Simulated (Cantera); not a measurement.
A Cantera script and what it prints.

```python
import numpy as np
import cantera as ct

gas_names = """
    C CCL CCL2 CCL3 CCL4 C2 C2CL2 C2CL4 C2CL6 C3 C4 C5 CL CL2 Si SiC SiC2 SiCL SiCL2 SiCL3 SiCL4 Si2
    Si2C Si3
""".split()
cond_names = """
    C(gr) Si(cr) Si(L) SiC(b)
""".split()


# ... load() reads the species with a 1 bar reference pressure and builds the phases ...
atoms = {
    'CCl4': {'C': 1, 'CL': 4},
    'Si': {'Si': 1},
}
top_T = {'C(gr)': 4500, 'SiC(b)': 3050}  # K; cautious upper limits of use, not melting points


# ... equilibrate(T, P, feed) seeds the gas with the atoms and calls Mixture.equilibrate('TP', solver="vcs", rtol=1e-11, max_steps=5000) ...
results = []
feed = {'CCl4': 1, 'Si': 1.1}  # mol
T = 2950  # K
P = 1333.22  # Pa
mix = equilibrate(T, P, feed)
results.append((T, P, feed, dict(zip(mix.species_names, mix.species_moles))))
x = sorted(zip(gas.X, gas.species_names), reverse=True)
print(f"T = {T:g} K  P = {P:g} Pa  gas = {mix.phase_moles(0):.4g} mol")
print("   x: " + "  ".join(f"{s} {v:.3e}" for v, s in x if v > 1e-06))
print("   condensed (mol): " + ("  ".join(f"{mix.phase(i).name} {mix.phase_moles(i):.4g}"
      for i in range(1, mix.n_phases) if mix.phase_moles(i) > 1e-12) or "none"))
```

Output:

```
T = 2950 K  P = 1333.22 Pa  gas = 4.926 mol
   x: CL 7.615e-01  Si 1.086e-01  SiC2 7.884e-02  SiCL2 1.723e-02  SiCL 1.564e-02  C3 1.259e-02  C 2.283e-03  C2 1.299e-03  Si2C 1.200e-03  SiC 3.319e-04  C5 1.875e-04  CL2 1.005e-04  Si2 8.928e-05  SiCL3 4.735e-05  CCL 4.040e-05  C4 3.584e-05  C2CL2 3.646e-06…
   condensed (mol): none
```

Equilibrium computed with Cantera from the NASA thermochemical tables; the gas is ideal and each condensed phase is pure. The tables' values for SiCl, SiCl3, CCl are old estimates; treat these amounts as uncertain.
